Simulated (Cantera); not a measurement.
What does this Cantera script print?

```python
import numpy as np
import cantera as ct

gas_names = """
    C CCL CCL2 CCL3 CCL4 CH CHCL CHCL3 CH2 CH2CL2 CH3 CH3CL CH4 C2 C2CL2 C2CL4 C2CL6 C2H C2HCL
    C2H2,acetylene C2H2,vinylidene C2H3,vinyl C2H4 C2H5 C2H6 C3 C3H3,propargyl C3H4,allene C3H4,propyne
    C3H4,cyclo- C3H5,allyl C3H6,propylene C3H6,cyclo- C3H7,n-propyl C3H7,i-propyl C3H8 C4 C4H2
    C4H4,1,3-cyclo- C4H6,butadiene C4H6,2-butyne C4H6,cyclo- C4H8,1-butene C4H8,cis2-buten
    C4H8,tr2-butene C4H8,isobutene C4H8,cyclo- C4H9,n-butyl C4H9,i-butyl C4H9,s-butyl C4H9,t-butyl
    C4H10,isobutane C4H10,n-butane C5 C5H6,1,3cyclo- C5H8,cyclo- C5H10,1-pentene C5H10,cyclo-
    C5H11,pentyl C5H11,t-pentyl C5H12,n-pentane C5H12,i-pentane CH3C(CH3)2CH3 C6H2 C6H5,phenyl C6H6
    C6H10,cyclo- C6H12,1-hexene C6H12,cyclo- C6H13,n-hexyl C7H7,benzyl C7H8 C7H14,1-heptene
    C7H15,n-heptyl C7H16,n-heptane C8H8,styrene C8H10,ethylbenz C8H16,1-octene C8H17,n-octyl
    C8H18,isooctane C8H18,n-octane C9H19,n-nonyl C10H8,naphthale C10H21,n-decyl C12H9,o-bipheny
    C12H10,bipheny CL CL2 H HCL H2
""".split()
cond_names = """
    C(gr) C6H6(L) C7H8(L) C8H18(L),n-octa
""".split()


def load(file, names, dense=False):
    # The tables refer to 1 bar. Condensed volumes are neglected.
    table = {s.name: s for s in ct.Species.list_from_file(file)}
    out = []
    for n in names:
        d = dict(table[n].input_data)
        d["thermo"] = dict(d["thermo"], **{"reference-pressure": 1e5})
        if dense:
            d["equation-of-state"] = {"model": "constant-volume", "density": "1e6 g/cm^3"}
        out.append(ct.Species.from_dict(d))
    return out


gas = ct.Solution(thermo="ideal-gas", species=load("nasa_gas.yaml", gas_names))
cond = {s.name: ct.Solution(thermo="fixed-stoichiometry", species=[s], name=s.name)
        for s in load("nasa_condensed.yaml", cond_names, dense=True)}
atoms = {
    'CCl4': {'C': 1, 'CL': 4},
    'CH4': {'C': 1, 'H': 4},
    'H2': {'H': 2},
}
top_T = {'C(gr)': 4500}  # K; cautious upper limits of use, not melting points


def equilibrate(T, P, feed):
    n = {}
    for name, mol in feed.items():
        for a, k in atoms[name].items():
            n[a] = n.get(a, 0.0) + k * mol
    gas.TPX = T, P, n
    mass = sum(n.values()) * gas.mean_molecular_weight
    gas.equilibrate("TP")
    valid = [c for c in cond.values() if c.min_temp <= T <= top_T.get(c.name, c.max_temp)]
    mix = ct.Mixture([(gas, mass / gas.mean_molecular_weight)] + [(c, 0.0) for c in valid])
    mix.T, mix.P = T, P
    mix.equilibrate("TP", solver="vcs", rtol=1e-11, max_steps=5000)
    return mix


results = []
feed = {'CCl4': 1, 'CH4': 0.44, 'H2': 16}  # mol
T = 2900  # K
for P in [1, 6.8, 46, 320, 2200, 15000, 100000]:
    mix = equilibrate(T, P, feed)
    results.append((T, P, feed, dict(zip(mix.species_names, mix.species_moles))))

top = {s: max(r[3][s] / sum(r[3][g] for g in gas_names) for r in results) for s in gas_names}
cols = sorted((s for s in top if top[s] > 0.001), key=lambda s: -top[s])[:6]
seen = [c for c in cond_names if any(r[3].get(c, 0) > 1e-12 for r in results)]
print("log10 of partial pressures in bar; condensed amounts in mol")
print(f"{'P/Pa':>10s}" + "".join(f"{s[:9]:>10s}" for s in cols + seen))
for T, P, feed, n in results:
    ng = sum(n[g] for g in gas_names)
    print(f"{P:10.4g}" + "".join(f"{np.log10(max(n[s] / ng * P / 1e5, 1e-99)):10.3f}" for s in cols)
          + "".join(f"{n.get(c, 0):10.4g}" for c in seen))
```

Result:

```
log10 of partial pressures in bar; condensed amounts in mol
      P/Pa         H        H2       HCL        CL         C C2H2,acet     C(gr)
         1    -5.065    -8.251    -9.013    -5.991    -6.446   -13.034         0
       6.8    -4.232    -6.586    -7.347    -5.157    -5.709    -9.896         0
        46    -3.410    -4.941    -5.694    -4.327    -5.232    -7.296         0
       320    -2.631    -3.383    -4.100    -3.512    -4.907    -5.089         0
      2200    -1.992    -2.104    -2.748    -2.799    -4.729    -3.453         0
   1.5e+04    -1.476    -1.072    -1.664    -2.231    -4.723    -2.409     0.135
     1e+05    -1.025    -0.172    -0.739    -1.757    -4.723    -1.509    0.1033
```

Cantera equilibrium calculation (NASA polynomials, part measured and part estimated; ideal gas, pure solids and liquids).
